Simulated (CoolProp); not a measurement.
R1123 at 276.89 K and 10.7 MPa is throttled through a valve to 6.92 MPa with no heat exchange. Each further row changes one setting.

The numbers come from the reference Helmholtz-energy equation of state, Akasaka 2020 in CoolProp.

| case | temperature change (K) | final density (kg/m³) |
|---|---|---|
| as stated | ___ | ___ |
| outlet pressure 2.08 MPa | +0.1 | ___ |
| outlet pressure 9 MPa | +0.1 | 1150 |

Problem. Complete the blanks.

Solution. 
- as stated, temperature change (K): +0.2
- as stated, final density (kg/m³): 1140
- outlet pressure 2.08 MPa, final density (kg/m³): 1110
